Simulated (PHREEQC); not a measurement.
Predominance of Al at 25 °C: total Al 3e-05 mol/kgw, Cl 0.003, in an inert sodium salt; pH is set by adding NaOH or an inert acid, and the ionic strength runs from 0.11 to 0.68 mol/kgw over the map. No CO2 enters from the air. The second axis is log10 of total S(6) in mol/kgw; Al is present as Al, under 0.21 atm of O2. Solids allowed: Gibbsite, Basaluminite. Others were left out.  Each point names the form that holds most of the Al.

The numbers come from PHREEQC with the ion-association model, wateq4f.dat.

```
log total S(6) | pH from 1 to 13 in steps of 1
  -0.9 | 4444411112222
 -1.32 | 4444111112222
 -1.73 | 3444111112222
 -2.15 | 3344111112222
 -2.57 | 3333111112222
 -2.98 | 3333111112222
  -3.4 | 3333111112222
 -3.82 | 3333111112222
 -4.23 | 3333111112222
 -4.65 | 3333111112222
 -5.07 | 3333111112222
 -5.48 | 3333111112222
  -5.9 | 3333111112222
```

Key: 1 = Gibbsite (solid), 2 = Al(OH)4-, 3 = Al+3, 4 = AlSO4+.

Phases and species missing from the database can't appear, and slow reactions may keep a real system off this map.
